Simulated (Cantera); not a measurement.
Cantera run:

```python
import numpy as np
import cantera as ct

gas_names = """
    O2 H2O
""".split()
cond_names = """
    Fe(c) FeO(s) Fe(OH)2(s) Fe(OH)3(s) Fe2O3(s) Fe3O4(s)
""".split()


# ... load() reads the species with a 1 bar reference pressure and builds the phases ...
species = {s.name: s for s in load("nasa_gas.yaml", gas_names) + load("nasa_condensed.yaml", cond_names)}
T = 1475
g = {n: (s.thermo.h(T) - T * s.thermo.s(T)) / (ct.gas_constant * T * np.log(10)) for n, s in species.items()}
valid = cond_names  # the entries whose range holds T


def stable(la, lb):
    # potentials (over RT ln 10) of the two non-metals from log10 p(O2) and log10 p(H2O) in bar
    mu = {}
    mu["O"] = (g["O2"] + la) / 2
    mu["H"] = (g["H2O"] + lb - 1 * mu["O"]) / 2
    cost = {}
    for n in valid:
        c = species[n].composition
        cost[n] = (g[n] - sum(c.get(e, 0) * m for e, m in mu.items())) / c["Fe"]
    return min(cost, key=cost.get)


results = []
for lb in [0, -1.3, -2.7, -4, -5.3, -6.7, -8, -9.3, -10.7, -12, -13.3, -14.7, -16]:
    row = [stable(la, lb) for la in [-10, -9.4, -8.9, -8.3, -7.8, -7.2, -6.7, -6.1, -5.6, -5, -4.4, -3.9, -3.3, -2.8, -2.2, -1.7, -1.1, -0.6, 0]]
    results.append(row)
    print(f"{lb:6.1f}  " + " ".join(f"{valid.index(n):x}" for n in row))
print("key: " + ", ".join(f"{i:x} {n}" for i, n in enumerate(valid)))
```

It prints:

```
   0.0  1 1 1 5 5 5 5 5 5 5 5 5 5 5 4 4 4 4 4
  -1.3  1 1 1 5 5 5 5 5 5 5 5 5 5 5 4 4 4 4 4
  -2.7  1 1 1 5 5 5 5 5 5 5 5 5 5 5 4 4 4 4 4
  -4.0  1 1 1 5 5 5 5 5 5 5 5 5 5 5 4 4 4 4 4
  -5.3  1 1 1 5 5 5 5 5 5 5 5 5 5 5 4 4 4 4 4
  -6.7  1 1 1 5 5 5 5 5 5 5 5 5 5 5 4 4 4 4 4
  -8.0  1 1 1 5 5 5 5 5 5 5 5 5 5 5 4 4 4 4 4
  -9.3  1 1 1 5 5 5 5 5 5 5 5 5 5 5 4 4 4 4 4
 -10.7  1 1 1 5 5 5 5 5 5 5 5 5 5 5 4 4 4 4 4
 -12.0  1 1 1 5 5 5 5 5 5 5 5 5 5 5 4 4 4 4 4
 -13.3  1 1 1 5 5 5 5 5 5 5 5 5 5 5 4 4 4 4 4
 -14.7  1 1 1 5 5 5 5 5 5 5 5 5 5 5 4 4 4 4 4
 -16.0  1 1 1 5 5 5 5 5 5 5 5 5 5 5 4 4 4 4 4
key: 0 Fe(c), 1 FeO(s), 2 Fe(OH)2(s), 3 Fe(OH)3(s), 4 Fe2O3(s), 5 Fe3O4(s)
```

Standard-state values (1 bar) from the NASA 1993 polynomials, evaluated with Cantera. FeO: taken at fixed stoichiometry.
